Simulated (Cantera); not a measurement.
A closed system holds: 1 mol TiN, 9.2 mol H2, at 1677 °C and 1.00 bar.

These are equilibrium values from Cantera (NASA tables, ideal gas, pure condensed phases), not measurements of a reactor. Candidate condensed phases: Ti, TiN; 10 gas species. TiN: taken at fixed stoichiometry. Equilibrium is a limit: real reactors are often held back by kinetics, nucleation or transport.

Base state: H2 0.999, H 0.00115 (mole fractions); condensed: TiN(s).

Task: What changes in the equilibrium state with this change: temperature from 1677 °C to 1552 °C?

Result: 
```json
[
 {"species": "H2", "before": "0.999", "after": "1.000"},
 {"species": "H", "before": "0.00115", "after": "0.000440"},
 {"species": "TiN(s), mol", "before": "1.000", "after": "1.000"}
]
```

Task: What changes in the equilibrium state with this change: pressure from 1.00 bar to 0.133 bar?

Result: 
```json
[
 {"species": "H2", "before": "0.999", "after": "0.997"},
 {"species": "H", "before": "0.00115", "after": "0.00313"},
 {"species": "TiN(s), mol", "before": "1.000", "after": "1.000"}
]
```
